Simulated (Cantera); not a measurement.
Source: NASA polynomial tables (part measured, part estimated), evaluated in Cantera. Values are per mole of reaction as written; species without (g) are pure solids or liquids, kept so even where they would boil at 1 bar.

Si₂C(g) + C = 2 SiC

```json
[
 {"T (K)": "450", "ΔH° (kJ)": "-681.4", "ΔS° (J/K)": "-213.4", "ΔG° (kJ)": "-585.4", "log10 K": "67.95"},
 {"T (K)": "500", "ΔH° (kJ)": "-681.0", "ΔS° (J/K)": "-212.4", "ΔG° (kJ)": "-574.8", "log10 K": "60.04"},
 {"T (K)": "550", "ΔH° (kJ)": "-680.4", "ΔS° (J/K)": "-211.4", "ΔG° (kJ)": "-564.2", "log10 K": "53.58"},
 {"T (K)": "600", "ΔH° (kJ)": "-679.9", "ΔS° (J/K)": "-210.4", "ΔG° (kJ)": "-553.6", "log10 K": "48.20"},
 {"T (K)": "650", "ΔH° (kJ)": "…", "ΔS° (J/K)": "…", "ΔG° (kJ)": "…", "log10 K": "…"},
 {"T (K)": "700", "ΔH° (kJ)": "-678.6", "ΔS° (J/K)": "-208.4", "ΔG° (kJ)": "-532.7", "log10 K": "39.75"},
 {"T (K)": "750", "ΔH° (kJ)": "-677.9", "ΔS° (J/K)": "-207.5", "ΔG° (kJ)": "-522.3", "log10 K": "36.37"},
 {"T (K)": "800", "ΔH° (kJ)": "…", "ΔS° (J/K)": "…", "ΔG° (kJ)": "…", "log10 K": "…"},
 {"T (K)": "850", "ΔH° (kJ)": "…", "ΔS° (J/K)": "…", "ΔG° (kJ)": "…", "log10 K": "…"},
 {"T (K)": "900", "ΔH° (kJ)": "-675.6", "ΔS° (J/K)": "-204.7", "ΔG° (kJ)": "-491.4", "log10 K": "28.52"},
 {"T (K)": "950", "ΔH° (kJ)": "…", "ΔS° (J/K)": "…", "ΔG° (kJ)": "…", "log10 K": "…"}
]
```

Task: Complete the blanks.

Result: 
- 650, ΔH° (kJ): -679.2
- 650, ΔS° (J/K): -209.4
- 650, ΔG° (kJ): -543.1
- 650, log10 K: 43.64
- 800, ΔH° (kJ): -677.2
- 800, ΔS° (J/K): -206.5
- 800, ΔG° (kJ): -511.9
- 800, log10 K: 33.42
- 850, ΔH° (kJ): -676.4
- 850, ΔS° (J/K): -205.6
- 850, ΔG° (kJ): -501.6
- 850, log10 K: 30.83
- 950, ΔH° (kJ): -674.8
- 950, ΔS° (J/K): -203.9
- 950, ΔG° (kJ): -481.1
- 950, log10 K: 26.45
